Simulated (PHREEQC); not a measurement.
**Alkaline etch or developer (model solution)**

Solution (20 °C): 0.0022 mol/kgw LiOH, 7.8e-07 mol/kgw H4SiO4 and 0.0013 mol/kgw K2CO3. Closed to the air; pH follows from the charge balance.

Computed with PHREEQC (ion-association model, phreeqc.dat).

**Question.** Give the saturation index SI = log(IAP/K) of SiO2(a) (SiO2), Quartz (SiO2), Chalcedony (SiO2), before anything precipitates. Which could form?

**Answer.** SiO2(a) -4.98; Quartz -3.68; Chalcedony -4.13. All of them are undersaturated. (pH 11.48.)
